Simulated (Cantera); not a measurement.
## Dilute partial oxidation

A perfectly stirred reactor is fed with C2H4 : O2 : N2 = 0.0097 : 0.016 : 1 (molar parts), at 760 Torr; it is held at 1225 K, and followed from long to short residence time.

Model: GRI-Mech 3.0 (53 species, 325 reactions), integrated in Cantera. GRI-Mech 3.0 was tuned for natural gas; its chemistry of ethylene as a main component is partial and can be far from experiment.

| τ (s) | x C2H4 | x O2 | x C2H2 | x NO | x CH2O | x O |
|---|---|---|---|---|---|---|
| 17 | 0.000161 | 0.000190 | 0.000945 | 1.31e-9 | 8.97e-7 | 3.03e-9 |
| 4.8 | 0.000231 | 0.000332 | 0.000877 | 2.90e-9 | 1.70e-6 | 1.03e-8 |
| 1.3 | 0.000355 | 0.000595 | 0.000778 | 6.51e-9 | 3.42e-6 | 3.60e-8 |
| 0.37 | 0.000558 | 0.00106 | 0.000659 | 1.25e-8 | 7.11e-6 | 1.15e-7 |
| 0.10 | 0.000916 | 0.00198 | 0.000544 | 1.89e-8 | 1.62e-5 | 3.39e-7 |
| 0.028 | 0.00152 | 0.00349 | 0.000481 | 2.08e-8 | 3.65e-5 | 8.03e-7 |
| 0.0078 | 0.00249 | 0.00561 | 0.000457 | 1.88e-8 | 7.61e-5 | 1.61e-6 |
| 0.0022 | 0.00382 | 0.00805 | 0.000422 | 1.59e-8 | 0.000134 | 2.97e-6 |
| 0.00060 | 0.00548 | 0.0107 | 0.000337 | 1.16e-8 | 0.000195 | 5.26e-6 |
x: mole fraction; the columns are a selection and need not sum to one.
